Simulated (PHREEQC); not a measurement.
PHREEQC input (ion-association model, phreeqc.dat):

```
SOLUTION 1
  temp 25
  units mol/kgw
  pH 7 charge
  S(6) 0.1
  C(4) 0.011
END
```

Output:

```
Initial solution 1.

-----------------------------Solution composition------------------------------

	Elements           Molality       Moles

	C(4)              1.100e-02   1.100e-02
	S(6)              1.000e-01   1.000e-01

----------------------------Description of solution----------------------------

                                       pH  =   1.013      Charge balance
                                       pe  =   4.000
    Specific Conductance (µS/cm,  25°C)  = 39338
                        Density (g/cm³)  =   1.00335
                               Volume (L)  =   1.00692
                        Activity of water  =   0.996
                 Ionic strength (mol/kgw)  =   1.391e-01
                       Mass of water (kg)  =   1.000e+00
                 Total alkalinity (eq/kg)  =  -2.000e-01
                       Total CO2 (mol/kg)  =   1.100e-02
                       Temperature (°C)  =  25.00
                  Electrical balance (eq)  =  -1.110e-16
 Percent error, 100*(Cat-|An|)/(Cat+|An|)  =  -0.00
                               Iterations  =  10
                                  Total H  = 1.112124e+02
                                  Total O  = 5.592822e+01

----------------------------Distribution of species----------------------------

                                               Log       Log       Log    mole V
   Species          Molality    Activity  Molality  Activity     Gamma  cm³/mol

   H+              1.195e-01   9.706e-02    -0.922    -1.013    -0.090      0.00
   OH-             1.411e-13   1.039e-13   -12.850   -12.984    -0.133     -3.63
   H2O             5.551e+01   9.961e-01     1.744    -0.002     0.000     18.07
C(4)          1.100e-02
   CO2             1.100e-02   1.135e-02    -1.959    -1.945     0.014     34.43
   (CO2)2          2.291e-06   2.366e-06    -5.640    -5.626     0.014     68.87
   HCO3-           6.745e-08   5.182e-08    -7.171    -7.285    -0.114     25.32
   CO3-2           7.186e-17   2.504e-17   -16.143   -16.601    -0.458     -3.92
H(0)          1.292e-13
   H2              6.459e-14   6.669e-14   -13.190   -13.176     0.014     28.61
O(0)          0.000e+00
   O2              0.000e+00   0.000e+00   -66.045   -66.032     0.014     30.40
S(6)          1.000e-01
   HSO4-           8.046e-02   6.142e-02    -1.094    -1.212    -0.117     40.59
   SO4-2           1.954e-02   6.509e-03    -1.709    -2.186    -0.477     15.80

------------------------------Saturation indices-------------------------------

  Phase               SI** log IAP   log K(298 K,   1 atm)

  CO2(g)           -0.48     -1.94   -1.47  CO2
  H2(g)           -10.07    -13.18   -3.10  H2
  H2O(g)           -1.50     -0.00    1.50  H2O
  O2(g)           -63.14    -66.03   -2.89  O2

**For a gas, SI = log10(fugacity). Fugacity = pressure * phi / 1 atm.
  For ideal gases, phi = 1.
```

No solid was allowed to form. Rows of some solids may be left out of the saturation table. The pe isn't typed and stays at its default of 4, so the indices of metals, sulfur and redox gases mean little.
